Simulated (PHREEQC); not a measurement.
PHREEQC input (ion-association model, wateq4f.dat):

```
SOLUTION 1
  temp 25
  units mol/kgw
  pH 7 charge
  Cl 0.019
  N(-3) 0.014
  C(4) 0.0001
  Na 0.0052
END
```

Output (species under 1e-10 mol/kgw left out):

```
Initial solution 1.

-----------------------------Solution composition------------------------------

	Elements           Molality       Moles

	C(4)              1.000e-04   1.000e-04
	Cl                1.900e-02   1.900e-02
	N(-3)             1.400e-02   1.400e-02
	Na                5.200e-03   5.200e-03

----------------------------Description of solution----------------------------

                                       pH  =   7.205      Charge balance
                                       pe  =   4.000
                        Activity of water  =   0.999
                 Ionic strength (mol/kgw)  =   1.909e-02
                       Mass of water (kg)  =   1.000e+00
                 Total alkalinity (eq/kg)  =   2.000e-04
                       Total CO2 (mol/kg)  =   1.000e-04
                       Temperature (°C)  =  25.00
                  Electrical balance (eq)  =  -1.814e-18
 Percent error, 100*(Cat-|An|)/(Cat+|An|)  =  -0.00
                               Iterations  =   4
                                  Total H  = 1.110684e+02
                                  Total O  = 5.550651e+01

----------------------------Distribution of species----------------------------

                                               Log       Log       Log    mole V
   Species          Molality    Activity  Molality  Activity     Gamma  cm³/mol

   OH-             1.843e-07   1.602e-07    -6.734    -6.795    -0.061     (0)
   H+              7.005e-08   6.243e-08    -7.155    -7.205    -0.050      0.00
   H2O             5.551e+01   9.993e-01     1.744    -0.000     0.000     18.07
C(4)          1.000e-04
   HCO3-           8.880e-05   7.795e-05    -4.052    -4.108    -0.057     (0)
   CO2             1.090e-05   1.095e-05    -4.963    -4.961     0.002     (0)
   NaHCO3          1.985e-07   1.993e-07    -6.702    -6.700     0.002     (0)
   CO3-2           9.861e-08   5.855e-08    -7.006    -7.232    -0.226     (0)
   NaCO3-          5.648e-09   4.958e-09    -8.248    -8.305    -0.057     (0)
Cl            1.900e-02
   Cl-             1.900e-02   1.653e-02    -1.721    -1.782    -0.061     (0)
N(-3)         1.400e-02
   NH4+            1.389e-02   1.213e-02    -1.857    -1.916    -0.059     (0)
   NH3             1.107e-04   1.107e-04    -3.956    -3.956     0.000     (0)
Na            5.200e-03
   Na+             5.200e-03   4.548e-03    -2.284    -2.342    -0.058     (0)
   NaHCO3          1.985e-07   1.993e-07    -6.702    -6.700     0.002     (0)
   NaCO3-          5.648e-09   4.958e-09    -8.248    -8.305    -0.057     (0)

------------------------------Saturation indices-------------------------------

  Phase               SI** log IAP   log K(298 K,   1 atm)

  CO2(g)           -3.49     -4.96   -1.47  CO2
  H2(g)           -22.41    -25.56   -3.15  H2
  H2O(g)           -1.51     -0.00    1.51  H2O
  Halite           -5.71     -4.12    1.58  NaCl
  Nahcolite        -5.90     -6.45   -0.55  NaHCO3
  Natron          -10.61    -11.92   -1.31  Na2CO3:10H2O
  NH3(g)           -5.73     -3.96    1.77  NH3
  O2(g)           -38.37    -41.26   -2.89  O2
  Thermonatrite   -12.04    -11.92    0.12  Na2CO3:H2O
  Trona           -17.57    -18.37   -0.80  NaHCO3:Na2CO3:2H2O

**For a gas, SI = log10(fugacity). Fugacity = pressure * phi / 1 atm.
  For ideal gases, phi = 1.
```

Precipitation was switched off in this run. Complexes and solids missing from the database can't appear. Rows of some solids may be left out of the saturation table. The pe isn't typed and stays at its default of 4, so the indices of metals, sulfur and redox gases mean little.
